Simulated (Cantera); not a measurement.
Predominance diagram of Ti at 1425 K against the partial pressures of O₂ and CO (log10, bar). Standard-state values (1 bar) from the NASA 1993 polynomials, evaluated with Cantera. Candidates: Ti(β), TiC(s), TiO(s), TiO₂(rutile), Ti₂O₃(s), Ti₃O₅(s), Ti₄O₇(s). Only these pure phases compete in this equilibrium. TiC, TiO: taken at fixed stoichiometry. Not in the tables: Magnéli phases beyond Ti₄O₇, TiC-TiO solid solutions.

```
log p(CO) \ log p(O₂)
        columns: -28, -26.5, -24.9, -23.4, -21.9, -20.4, -18.8, -17.3, -15.8, -14.3, -12.7, -11.2, -9.7, -8.2, -6.6, -5.1, -3.6, -2.1, -0.5, 1
      1  A A A A A A A A A B B A A A A A A A A A
   -0.5  A A A A A A A C B B B B B A A A A A A A
     -2  A A A A A D E C B B B B B B B A A A A A
   -3.5  A A A D D F E C B B B B B B B B B A A A
     -5  A D D D F F E C B B B B B B B B B B B A
   -6.5  D D D G F F E C B B B B B B B B B B B B
     -8  D D G G F F E C B B B B B B B B B B B B
   -9.5  D G G G F F E C B B B B B B B B B B B B
    -11  G G G G F F E C B B B B B B B B B B B B
```

A: out of reach (another gas would pass 10 bar, or a non-metal would condense); B: TiO₂(rutile); C: Ti₄O₇(s); D: TiC(s); E: Ti₃O₅(s); F: Ti₂O₃(s); G: TiO(s).
